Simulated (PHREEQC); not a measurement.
PHREEQC input (ion-association model, wateq4f.dat):

```
SOLUTION 1
  temp 10
  units mol/kgw
  pH 7 charge
  N(5) 0.16
  S(6) 5.3e-05
  Zn 5.3e-05
END
```

Output (species under 1e-08 mol/kgw left out):

```
Initial solution 1.

-----------------------------Solution composition------------------------------

	Elements           Molality       Moles

	N(5)              1.600e-01   1.600e-01
	S(6)              5.300e-05   5.300e-05
	Zn                5.300e-05   5.300e-05

----------------------------Description of solution----------------------------

                                       pH  =   0.888      Charge balance
                                       pe  =   4.000
                        Activity of water  =   0.995
                 Ionic strength (mol/kgw)  =   1.601e-01
                       Mass of water (kg)  =   1.000e+00
                 Total alkalinity (eq/kg)  =  -1.600e-01
                       Temperature (°C)  =  10.00
                  Electrical balance (eq)  =  -5.018e-13
 Percent error, 100*(Cat-|An|)/(Cat+|An|)  =  -0.00
                               Iterations  =   8
                                  Total H  = 1.111724e+02
                                  Total O  = 5.598643e+01

----------------------------Distribution of species----------------------------

                                               Log       Log       Log    mole V
   Species          Molality    Activity  Molality  Activity     Gamma  cm³/mol

   H+              1.600e-01   1.295e-01    -0.796    -0.888    -0.092      0.00
   H2O             5.551e+01   9.946e-01     1.744    -0.002     0.000     18.02
N(5)          1.600e-01
   NO3-            1.600e-01   1.151e-01    -0.796    -0.939    -0.143     (0)
S(6)          5.300e-05
   HSO4-           4.243e-05   3.178e-05    -4.372    -4.498    -0.126     (0)
   SO4-2           1.056e-05   3.426e-06    -4.977    -5.465    -0.489     (0)
   ZnSO4           1.298e-08   1.347e-08    -7.887    -7.871     0.016     (0)
Zn            5.300e-05
   Zn+2            5.299e-05   1.893e-05    -4.276    -4.723    -0.447     (0)
   ZnSO4           1.298e-08   1.347e-08    -7.887    -7.871     0.016     (0)

------------------------------Saturation indices-------------------------------

  Phase               SI** log IAP   log K(283 K,   1 atm)

  Bianchite        -8.44    -10.20   -1.76  ZnSO4:6H2O
  Goslarite        -8.12    -10.20   -2.09  ZnSO4:7H2O
  H2(g)            -9.78    -12.86   -3.08  H2
  H2O(g)           -1.92     -0.00    1.92  H2O
  O2(g)           -69.00    -71.77   -2.77  O2
  Zincite(c)      -14.94     -2.95   11.99  ZnO
  Zincosite       -13.94    -10.19    3.76  ZnSO4
  Zn(NO3)2:6H2O    -9.84     -6.62    3.23  Zn(NO3)2:6H2O
  Zn(OH)2-a       -15.40     -2.95   12.45  Zn(OH)2
  Zn(OH)2-b       -14.70     -2.95   11.75  Zn(OH)2
  Zn(OH)2-c       -15.15     -2.95   12.20  Zn(OH)2
  Zn(OH)2-e       -14.45     -2.95   11.50  Zn(OH)2
  Zn(OH)2-g       -14.66     -2.95   11.71  Zn(OH)2
  Zn2(OH)2SO4     -20.64    -13.14    7.50  Zn2(OH)2SO4
  Zn3O(SO4)2      -44.75    -23.33   21.43  ZnO:2ZnSO4
  Zn4(OH)6SO4     -47.44    -19.04   28.40  Zn4(OH)6SO4
  ZnMetal         -39.91    -12.72   27.19  Zn
  ZnO(a)          -14.26     -2.95   11.31  ZnO
  ZnSO4:H2O       -10.03    -10.19   -0.16  ZnSO4:H2O

**For a gas, SI = log10(fugacity). Fugacity = pressure * phi / 1 atm.
  For ideal gases, phi = 1.
```

This is a speciation only: nothing precipitates in the calculation. Constants without temperature data keep their 25 °C values here. Rows of some solids may be left out of the saturation table. The pe isn't typed and stays at its default of 4, so the indices of metals, sulfur and redox gases mean little. Solids whose constants lack an enthalpy keep their 25 °C log K in the table.
